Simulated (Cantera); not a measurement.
A perfectly stirred reactor is fed with C₂H₄ : O₂ : N₂ = 1 : 1.88 : 7.05 (molar parts), at 0.286 atm; it is adiabatic with a 375 K inlet, and is followed from long to short residence time, starting on the burning branch (τ in s: 0.08, 0.042, 0.022, 0.012, 0.0061, 0.0032, 0.0017, 0.00089, 0.00047, 0.00025, 0.00013, 6.8e-05, 3.6e-05).

Cantera simulation using GRI-Mech 3.0 (53 species, 325 reactions); the numbers are that mechanism's predictions, not measurements. GRI-Mech 3.0 was tuned for natural gas; its chemistry of ethylene as a main component is partial and can be far from experiment.

What does this change do: pressure from 0.286 atm to 0.424 atm?


```tsv
quantity	before	after
blow-out, bracketed by the residence times tried	burning at 0.250 ms, out at 0.130 ms	burning at 0.130 ms, out at 68.0 µs
x(C₂H₄) at τ = 80.0 ms	4.75e-6	3.99e-6
x(O₂) at τ = 80.0 ms	0.000153	0.000110
x(CH₂) at τ = 80.0 ms	1.11e-6	9.79e-7
x(NO) at τ = 80.0 ms	0.000299	0.000287
x(CH₄) at τ = 80.0 ms	3.99e-6	5.42e-6
x(C₂H₄) at τ = 1.70 ms	0.000155	0.000110
x(O₂) at τ = 1.70 ms	0.00207	0.00153
x(CH₂) at τ = 1.70 ms	2.34e-5	1.79e-5
x(NO) at τ = 1.70 ms	0.000249	0.000266
x(CH₄) at τ = 1.70 ms	3.91e-5	3.47e-5
```
